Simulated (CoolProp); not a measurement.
A single-stage vapour-compression cycle with the fluid: evaporating at 278.15 K (dew point), condensing at 300.15 K (bubble point), superheat 8 K, subcooling 5 K, compressor efficiency 0.7, no pressure losses. The same conditions are run with several fluids, on thermodynamics alone (safety and materials aside).

Model: reference Helmholtz-energy equation of state of each fluid (cyclopentane: Gedanitz 2015; isopentane: Lemmon 2006; R123: Younglove 1994; R365MFC: Lemmon 2016; n-pentane: Thol 2019; R1233zd(E): Akasaka 2022), in CoolProp.

```json
[
 {"fluid": "cyclopentane", "cooling COP": "8.53", "pressure ratio": "2.54", "discharge temperature (K)": "325.1", "refrigerating effect (kJ/kg)": "399", "volumetric capacity (kJ/m³)": "214"},
 {"fluid": "isopentane", "cooling COP": "8.51", "pressure ratio": "2.31", "discharge temperature (K)": "311.3", "refrigerating effect (kJ/kg)": "335", "volumetric capacity (kJ/m³)": "444"},
 {"fluid": "R123", "cooling COP": "8.50", "pressure ratio": "2.41", "discharge temperature (K)": "316.8", "refrigerating effect (kJ/kg)": "168", "volumetric capacity (kJ/m³)": "449"},
 {"fluid": "R365MFC", "cooling COP": "8.51", "pressure ratio": "2.61", "discharge temperature (K)": "309.7", "refrigerating effect (kJ/kg)": "189", "volumetric capacity (kJ/m³)": "281"},
 {"fluid": "n-pentane", "cooling COP": "8.52", "pressure ratio": "2.41", "discharge temperature (K)": "312.2", "refrigerating effect (kJ/kg)": "356", "volumetric capacity (kJ/m³)": "335"},
 {"fluid": "R1233zd(E)", "cooling COP": "8.49", "pressure ratio": "2.33", "discharge temperature (K)": "316.0", "refrigerating effect (kJ/kg)": "187", "volumetric capacity (kJ/m³)": "632"}
]
```
